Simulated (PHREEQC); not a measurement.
H3PO4 is added in steps, without added water, to 1 kg of water holding 0.044 mol CdCl2, 0.014 mol NaF and 0.00098 mol NaCl, at 25 °C. Oxygen is held at 0.21 atm. The system is closed to CO2. The run lets Cd(OH)2, Cd3(PO4)2, CdOHCl, Halite, CdF2 precipitate or redissolve, and no other solid.

Base run: PHREEQC, ion-association model, wateq4f.dat. Each further column changes one thing. The table gives F- (mol/kgw).

```csv
H3PO4 added (mol),base,diluted 100-fold with water,0.049 mol/kgw NiCl2 added,CdCl2 from 0.044 to 0.0484 mol/kgw,no solid may form
0,0.0131,0.000139,0.0110,0.0130,0.0131
0.025,0.00221,9.96e-6,0.00223,0.00222,0.00221
0.05,0.00113,6.79e-6,?,0.00113,0.00113
0.075,0.000809,5.47e-6,0.000858,0.000812,0.000809
0.1,0.000652,4.71e-6,0.000695,0.000655,0.000652
0.125,0.000558,?,?,0.000560,0.000558
0.15,0.000493,3.83e-6,0.000527,0.000495,0.000493
0.175,0.000446,3.54e-6,0.000477,0.000448,0.000446
0.2,0.000410,3.31e-6,0.000438,0.000411,0.000410
0.225,0.000380,3.13e-6,0.000407,0.000382,0.000380
0.25,0.000357,?,0.000381,0.000358,0.000357
```

Problem. Complete the blanks.

Solution. 
- 0.05, 0.049 mol/kgw NiCl2 added: 0.00118
- 0.125, diluted 100-fold with water: 4.20e-6
- 0.125, 0.049 mol/kgw NiCl2 added: 0.000595
- 0.25, diluted 100-fold with water: 2.97e-6

wateq4f.dat counts part of the HF as a dimer, H2F2, which phreeqc.dat doesn't know; its constant is uncertain. H3PO4, which wateq4f.dat lacks, is added to it with the constant of phreeqc.dat. The database has no phosphate complexes of Cd. The database has no phosphate complexes of Cd, Ni. Solids allowed in the column '0.049 mol/kgw NiCl2 added': Cd(OH)2, Cd3(PO4)2, CdOHCl, Ni(OH)2, Ni3(PO4)2, Halite, CdF2.
